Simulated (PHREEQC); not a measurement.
Part of a PHREEQC output (ion-association model, phreeqc.dat) (species under 1e-09 mol/kgw left out):

```
Initial solution 1.

-----------------------------Solution composition------------------------------

	Elements           Molality       Moles

	Na                1.210e-02   1.210e-02
	P                 1.000e-02   1.000e-02
	Si                1.600e-06   1.600e-06

----------------------------Description of solution----------------------------

                                       pH  =   6.473      Charge balance
                                       pe  =   4.000
    Specific Conductance (µS/cm,  25°C)  = 968
                        Density (g/cm³)  =   0.99802
                               Volume (L)  =   1.00323
                        Activity of water  =   1.000
                 Ionic strength (mol/kgw)  =   1.414e-02
                       Mass of water (kg)  =   1.000e+00
                 Total alkalinity (eq/kg)  =   2.100e-03
                       Temperature (°C)  =  25.00
                  Electrical balance (eq)  =   9.363e-18
 Percent error, 100*(Cat-|An|)/(Cat+|An|)  =   0.00
                               Iterations  =   7
                                  Total H  = 1.110303e+02
                                  Total O  = 5.554622e+01

----------------------------Distribution of species----------------------------

                                               Log       Log       Log    mole V
   Species          Molality    Activity  Molality  Activity     Gamma  cm³/mol

   H+              3.735e-07   3.368e-07    -6.428    -6.473    -0.045      0.00
   OH-             3.396e-08   3.004e-08    -7.469    -7.522    -0.053     -4.01
   H2O             5.551e+01   9.996e-01     1.744    -0.000     0.000     18.07
Na            1.210e-02
   Na+             1.207e-02   1.073e-02    -1.918    -1.969    -0.051     -1.35
   NaHPO4-         3.046e-05   2.714e-05    -4.516    -4.566    -0.050     34.49
P             1.000e-02
   H2PO4-          7.899e-03   7.039e-03    -2.102    -2.153    -0.050     33.30
   HPO4-2          2.070e-03   1.297e-03    -2.684    -2.887    -0.203      7.04
   NaHPO4-         3.046e-05   2.714e-05    -4.516    -4.566    -0.050     34.49
   H3PO4           3.479e-07   3.491e-07    -6.459    -6.457     0.001     47.41
   PO4-3           5.149e-09   1.736e-09    -8.288    -8.760    -0.472    -22.51
Si            1.600e-06
   H4SiO4          1.599e-06   1.604e-06    -5.796    -5.795     0.001     52.08

------------------------------Saturation indices-------------------------------

  Phase               SI** log IAP   log K(298 K,   1 atm)

  Chalcedony       -2.24     -5.79   -3.55  SiO2
  H2(g)           -20.99    -24.10   -3.10  H2
  H2O(g)           -1.50     -0.00    1.50  H2O
  O2(g)           -41.30    -44.19   -2.89  O2
  Quartz           -1.81     -5.79   -3.98  SiO2
  SiO2(a)          -3.08     -5.79   -2.71  SiO2

**For a gas, SI = log10(fugacity). Fugacity = pressure * phi / 1 atm.
  For ideal gases, phi = 1.
```

Task: What share of the P does its main species hold, and what mean charge does dissolved P carry?

Result: H2PO4- holds 79 % of the P; over all its species the charge per P is -1.21.

Precipitation was switched off in this run. Rows of some solids may be left out of the saturation table. The pe isn't typed and stays at its default of 4, so the indices of metals, sulfur and redox gases mean little.
